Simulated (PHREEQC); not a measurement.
Part of a PHREEQC output (ion-association model, phreeqc.dat) (species under 1e-09 mol/kgw left out):

```
Initial solution 1.

-----------------------------Solution composition------------------------------

	Elements           Molality       Moles

	F                 2.946e-01   2.946e-01
	N(-3)             1.520e-03   1.520e-03
	Na                1.400e-01   1.400e-01
	Si                7.600e-04   7.600e-04

----------------------------Description of solution----------------------------

                                       pH  =   3.466      Charge balance
                                       pe  =   4.000
    Specific Conductance (µS/cm,  84°C)  = 25635
                        Density (g/cm³)  =   0.97571
                               Volume (L)  =   1.03413
                        Activity of water  =   0.993
                 Ionic strength (mol/kgw)  =   1.390e-01
                       Mass of water (kg)  =   1.000e+00
                 Total alkalinity (eq/kg)  =  -1.530e-01
                       Temperature (°C)  =  84.00
                  Electrical balance (eq)  =  -5.892e-14
 Percent error, 100*(Cat-|An|)/(Cat+|An|)  =  -0.00
                               Iterations  =  16
                                  Total H  = 1.111685e+02
                                  Total O  = 5.550622e+01

----------------------------Distribution of species----------------------------

                                               Log       Log       Log    mole V
   Species          Molality    Activity  Molality  Activity     Gamma  cm³/mol

   H+              4.314e-04   3.422e-04    -3.365    -3.466    -0.101      0.00
   OH-             1.256e-09   8.910e-10    -8.901    -9.050    -0.149     -4.14
   H2O             5.551e+01   9.934e-01     1.744    -0.003     0.000     18.59
F             2.946e-01
   HF              1.071e-01   1.106e-01    -0.970    -0.956     0.014     13.95
   F-              9.422e-02   6.685e-02    -1.026    -1.175    -0.149     -2.34
   HF2-            4.246e-02   3.129e-02    -1.372    -1.505    -0.133     22.72
   NaF             3.759e-03   3.881e-03    -2.425    -2.411     0.014      8.49
   SiF6-2          7.600e-04   2.259e-04    -3.119    -3.646    -0.527     43.92
N(-3)         1.520e-03
   NH4+            1.520e-03   1.043e-03    -2.818    -2.982    -0.163     18.19
   NH3             5.309e-08   5.482e-08    -7.275    -7.261     0.014     24.21
Na            1.400e-01
   Na+             1.362e-01   1.009e-01    -0.866    -0.996    -0.130      0.57
   NaF             3.759e-03   3.881e-03    -2.425    -2.411     0.014      8.49
Si            7.600e-04
   SiF6-2          7.600e-04   2.259e-04    -3.119    -3.646    -0.527     43.92

------------------------------Saturation indices-------------------------------

  Phase               SI** log IAP   log K(357 K,   1 atm)

  Chalcedony       -7.97    -10.95   -2.98  SiO2
  H2(g)           -15.17    -18.29   -3.12  H2
  H2O(g)           -0.27     -0.00    0.26  H2O
  NH3(g)           -8.07     -7.26    0.81  NH3
  O2(g)           -36.79    -39.90   -3.11  O2
  Quartz           -7.70    -10.95   -3.26  SiO2
  SiO2(a)          -8.64    -10.95   -2.31  SiO2

**For a gas, SI = log10(fugacity). Fugacity = pressure * phi / 1 atm.
  For ideal gases, phi = 1.
```

Q: What share of the Na does its main species hold, and what mean charge does dissolved Na carry?

A: Na+ holds 97 % of the Na; over all its species the charge per Na is 0.97.

This is a speciation only: nothing precipitates in the calculation. At this temperature some constants are extrapolated from 25 °C, and those without enthalpy data are left unchanged. SiF6-2 is the database's only silicon fluoride. Rows of some solids may be left out of the saturation table. The pe isn't typed and stays at its default of 4, so the indices of metals, sulfur and redox gases mean little. The printed conductance leaves out ions that have no diffusion coefficient in the database. Solids whose constants lack an enthalpy keep their 25 °C log K in the table.
